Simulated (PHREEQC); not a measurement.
Predominance of As at 10 °C: total As 0.0007 mol/kgw, in an inert sodium salt; pH is set by adding NaOH or an inert acid, and the ionic strength runs from 0.0031 to 0.13 mol/kgw over the map. No CO2 enters from the air. The second axis is pe, inside the stability field of water, with full redox equilibrium. The run lets Arsenolite, As_native precipitate or redissolve, and no other solid.  Each point names the form that holds most of the As.

Computed with PHREEQC (ion-association model, wateq4f.dat).

**Question.** Which form predominates at each of these points? (1) pH 7, pe -5 (Eh -0.28 V); (2) pH 9, pe -1 (Eh -0.06 V); (3) pH 13, pe 1 (Eh 0.06 V); (4) pH 13, pe 4 (Eh 0.22 V); (5) pH 9, pe 1 (Eh 0.06 V).

**Answer.** (1) As_native (solid); (2) HAsO4-2; (3) AsO4-3; (4) AsO4-3; (5) HAsO4-2.

Phases and species missing from the database can't appear, and slow reactions may keep a real system off this map. Constants without temperature data keep their 25 °C values here.
